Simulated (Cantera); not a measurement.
Charge: 1 mol C2F6, 0.59 mol Si, equilibrated at 2975 K and 0.820 bar.

Cantera equilibrium calculation (NASA polynomials, part measured and part estimated; ideal gas, pure solids and liquids). Candidate condensed phases: C, Si, SiC; 23 gas species. The feed counts by its element totals alone. The tables' values for SiF3, C2F4, SiF2 are old estimates; treat these amounts as uncertain. Gases not in the tables: C2F6 and larger saturated fluorocarbons. Rates play no part.

Base state: CF2 0.432, F 0.277, SiF4 0.211, CF 0.0305, CF4 0.0274, CF3 0.0166, SiF3 0.00440, C3 0.000291 (mole fractions); condensed: C(graphite).

Q: What changes in the equilibrium state with this change: temperature from 2975 K to 3023.15 K?

A: 
```
species            before    after
----------------  -------  -------
CF2                 0.432    0.416
F                   0.277    0.306
SiF4                0.211    0.202
CF4                0.0274   0.0180
CF                 0.0305   0.0372
CF3                0.0166   0.0140
C2                2.94e-5  4.96e-5
SiF2              1.41e-5  2.37e-5
C(graphite), mol    0.607    0.619
```

Q: What changes in the equilibrium state with this change: temperature from 2975 K to 750 K?

A: 
```
species             before  after
----------------  --------  -----
CF4                 0.0274  0.607
SiF4                 0.211  0.393
CF2                  0.432  <1e-9
F                    0.277  <1e-9
CF                  0.0305  <1e-9
CF3                 0.0166  <1e-9
SiF3               0.00440  <1e-9
C3                0.000291  <1e-9
C2F2              0.000226  <1e-9
C                  4.86e-5  <1e-9
C(graphite), mol     0.607   1.09
```
Condensed phases not in the tables: fluorocarbon polymer.
